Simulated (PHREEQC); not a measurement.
PHREEQC input (ion-association model, phreeqc.dat):

```
SOLUTION 1
  temp 34
  units mmol/kgw
  pH 7 charge
  F 0.6
  N(-3) 0.09
  Si 8.2e-05
END
```

Output (species under 1e-12 mol/kgw left out):

```
Initial solution 1.

-----------------------------Solution composition------------------------------

	Elements           Molality       Moles

	F                 6.000e-04   6.000e-04
	N(-3)             9.000e-05   9.000e-05
	Si                8.200e-08   8.200e-08

----------------------------Description of solution----------------------------

                                       pH  =   3.525      Charge balance
                                       pe  =   4.000
    Specific Conductance (µS/cm,  34°C)  = 161
                        Density (g/cm³)  =   0.99438
                               Volume (L)  =   1.00567
                        Activity of water  =   1.000
                 Ionic strength (mol/kgw)  =   3.956e-04
                       Mass of water (kg)  =   1.000e+00
                 Total alkalinity (eq/kg)  =  -5.100e-04
                       Temperature (°C)  =  34.00
                  Electrical balance (eq)  =   1.124e-12
 Percent error, 100*(Cat-|An|)/(Cat+|An|)  =   0.00
                               Iterations  =   7
                                  Total H  = 1.110133e+02
                                  Total O  = 5.550622e+01

----------------------------Distribution of species----------------------------

                                               Log       Log       Log    mole V
   Species          Molality    Activity  Molality  Activity     Gamma  cm³/mol

   H+              3.056e-04   2.988e-04    -3.515    -3.525    -0.010      0.00
   OH-             6.682e-11   6.529e-11   -10.175   -10.185    -0.010     -3.87
   H2O             5.551e+01   1.000e+00     1.744    -0.000     0.000     18.12
F             6.000e-04
   F-              3.953e-04   3.862e-04    -3.403    -3.413    -0.010     -1.30
   HF              2.041e-04   2.041e-04    -3.690    -3.690     0.000     12.86
   HF2-            3.287e-07   3.212e-07    -6.483    -6.493    -0.010     22.37
   SiF6-2          1.611e-12   1.469e-12   -11.793   -11.833    -0.040     42.91
N(-3)         9.000e-05
   NH4+            9.000e-05   8.792e-05    -4.046    -4.056    -0.010     18.16
   NH3             3.105e-10   3.106e-10    -9.508    -9.508     0.000     24.70
Si            8.200e-08
   H4SiO4          8.200e-08   8.201e-08    -7.086    -7.086     0.000     51.41
   SiF6-2          1.611e-12   1.469e-12   -11.793   -11.833    -0.040     42.91

------------------------------Saturation indices-------------------------------

  Phase               SI** log IAP   log K(307 K,   1 atm)

  Chalcedony       -3.64     -7.09   -3.45  SiO2
  H2(g)           -15.12    -18.24   -3.12  H2
  H2O(g)           -1.28     -0.00    1.28  H2O
  NH3(g)          -11.12     -9.51    1.62  NH3
  O2(g)           -50.14    -53.09   -2.95  O2
  Quartz           -3.23     -7.09   -3.85  SiO2
  SiO2(a)          -4.45     -7.09   -2.64  SiO2

**For a gas, SI = log10(fugacity). Fugacity = pressure * phi / 1 atm.
  For ideal gases, phi = 1.
```

Precipitation was switched off in this run. SiF6-2 is the database's only silicon fluoride. Rows of some solids may be left out of the saturation table. The pe isn't typed and stays at its default of 4, so the indices of metals, sulfur and redox gases mean little. Solids whose constants lack an enthalpy keep their 25 °C log K in the table.
